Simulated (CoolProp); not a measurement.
A single-stage vapour-compression cycle with the fluid: evaporating at 288.15 K (dew point), condensing at 354.15 K (bubble point), superheat 0 K, subcooling 2 K, compressor efficiency 0.85, no pressure losses. The same conditions are run with several fluids, on thermodynamics alone (safety and materials aside).

The numbers come from the reference Helmholtz-energy equation of state of each fluid (ammonia: Gao 2020; tetrahydrofuran: Fiedler 2023; sulfur dioxide: Gao 2016; R245ca: Zhou 2016; R1234ze(E): Thol 2016; R236EA: Rui 2013) in CoolProp.

```
fluid            cooling COP  pressure ratio  discharge temperature (K)  refrigerating effect (kJ/kg)  volumetric capacity (kJ/m³)
---------------  -----------  --------------  -------------------------  ----------------------------  ---------------------------
ammonia                 2.76            5.81                      445.4                           882                         5050
tetrahydrofuran         3.12               ?                      380.4                             ?                          140
sulfur dioxide          2.88            6.65                      443.9                           274                         2140
R245ca                     ?            8.75                      354.1                           119                          459
R1234ze(E)              2.13               ?                      356.6                          78.9                            ?
R236EA                     ?            7.16                      354.1                          77.1                          743
```

Q: Fill in the missing entries.

A: 
- tetrahydrofuran, pressure ratio: 11.8
- tetrahydrofuran, refrigerating effect (kJ/kg): 337
- R245ca, cooling COP: 2.62
- R1234ze(E), pressure ratio: 5.63
- R1234ze(E), volumetric capacity (kJ/m³): 1530
- R236EA, cooling COP: 2.30

The compression ends wet for: R245ca; R236EA.
